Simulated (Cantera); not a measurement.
Predominance diagram of Mg at 777 °C against the partial pressures of O2 and Cl2 (log10, bar). Cantera with NASA thermochemical tables; ideal gases at 1 bar, condensed phases pure. Candidates: Mg(l), MgCl2(l), MgO(s). Only these pure phases compete in this equilibrium. Not in the tables: oxide halides.

```
log p(Cl2) \ log p(O2)
        columns: -40, -37.1, -34.3, -31.4, -28.6, -25.7, -22.9, -20, -17.1, -14.3, -11.4, -8.6, -5.7, -2.9, 0
      0  A A A A A A A A A A A A A A B
   -1.8  A A A A A A A A A A A A A B B
   -3.6  A A A A A A A A A A A A B B B
   -5.4  A A A A A A A A A A B B B B B
   -7.2  A A A A A A A A A B B B B B B
     -9  A A A A A A A A B B B B B B B
  -10.8  A A A A A A A B B B B B B B B
  -12.6  A A A A A B B B B B B B B B B
  -14.4  A A A A B B B B B B B B B B B
  -16.2  A A A B B B B B B B B B B B B
    -18  A A B B B B B B B B B B B B B
```

A: MgCl2(l); B: MgO(s).
